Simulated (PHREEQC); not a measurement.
Dissolve 0.011 mol/kgw HF, 0.068 mol/kgw NH4HF2, 0.011 mol/kgw H2SiF6 and 0.1 mol/kgw H3PO4 at 35 °C. It is in equilibrium with CO2 at log p = -3.4 (atm). Otherwise closed; pH follows from the charge balance.

All values are PHREEQC results (ion-association model, phreeqc.dat), not measurements.

Task: The ionic strength comes out as 0.0911 mol/kgw. What activity coefficients do F-, NH4+, H+, SiF6-2, HF2- get?

Result: F- 0.77, NH4+ 0.75, H+ 0.83, SiF6-2 0.38, HF2- 0.78.

Precipitation was switched off in this run. SiF6-2 is the database's only silicon fluoride.
